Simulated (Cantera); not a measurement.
# Gas-phase reforming

An isothermal, constant-pressure homogeneous reactor starts with CH4 : CO2 : H2 : N2 = 1 : 2.8 : 0.12 : 0.15 (molar parts), at 1725 K and 9.87 atm.

Detailed kinetics in Cantera: GRI-Mech 3.0 (53 species, 325 reactions).

| t (s) | x CH4 | x CO2 | x H2 | x C2H4 | x O | x C2H6 |
|---|---|---|---|---|---|---|
| 1.00e-5 | 0.245 | 0.688 | 0.0298 | 3.53e-5 | 7.57e-12 | 0.000160 |
| 3.98e-5 | 0.242 | 0.687 | 0.0312 | 0.000466 | 1.39e-11 | 0.000909 |
| 0.000158 | 0.230 | 0.680 | 0.0397 | 0.00399 | 2.68e-11 | 0.00179 |
| 0.000631 | 0.188 | 0.642 | 0.0718 | 0.00755 | 3.55e-11 | 0.00105 |
| 0.00251 | 0.109 | 0.519 | 0.0955 | 0.00433 | 4.80e-11 | 0.000373 |
| 0.0100 | 0.0309 | 0.324 | 0.0701 | 0.00237 | 7.27e-11 | 6.30e-5 |
| 0.0398 | 0.0157 | 0.226 | 0.103 | 0.00181 | 8.44e-11 | 1.36e-5 |
| 0.158 | 0.00959 | 0.158 | 0.152 | 0.000625 | 1.16e-10 | 3.52e-6 |
| 0.631 | 0.00148 | 0.132 | 0.179 | 1.35e-5 | 1.39e-10 | 7.29e-8 |
| 2.51 | 1.38e-6 | 0.129 | 0.182 | 1.75e-11 | 1.40e-10 | <1e-12 |
| 10.0 | 7.01e-7 | 0.129 | 0.182 | 5.75e-12 | 1.40e-10 | <1e-12 |
x: mole fraction; the columns are a selection and need not sum to one.

Equilibrium at this temperature and pressure: CH4 7.40e-7, CO2 0.129, H2 0.182, C2H4 6.18e-12, O 1.40e-10, C2H6 <1e-12 (gas phase only).
